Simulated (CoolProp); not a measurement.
A single-stage vapour-compression cycle with the fluid: evaporating at 261.15 K (dew point), condensing at 297.15 K (bubble point), superheat 0 K, subcooling 0 K, compressor efficiency 0.6, no pressure losses. The same conditions are run with several fluids, on thermodynamics alone (safety and materials aside).

The numbers come from the reference Helmholtz-energy equation of state of each fluid (chlorine: Thol 2021; 1-butene: Lemmon 2005; R11: Jacobsen 1992; R1123: Akasaka 2020; isobutene: Lemmon 2005; nitrous oxide: Lemmon 2006) in CoolProp.

| fluid | cooling COP | pressure ratio | discharge temperature (K) | refrigerating effect (kJ/kg) | volumetric capacity (kJ/m³) |
|---|---|---|---|---|---|
| chlorine | 3.78 | 3.10 | 393.4 | 239 | 2000 |
| 1-butene | 3.81 | 3.57 | 320.5 | 317 | 687 |
| R11 | 3.93 | 4.38 | 334.7 | 163 | 244 |
| R1123 | 3.32 | 2.76 | 320.7 | 129 | 4300 |
| isobutene | 3.79 | 3.57 | 318.1 | 314 | 699 |
| nitrous oxide | 2.84 | 2.44 | 342.9 | 174 | 10400 |
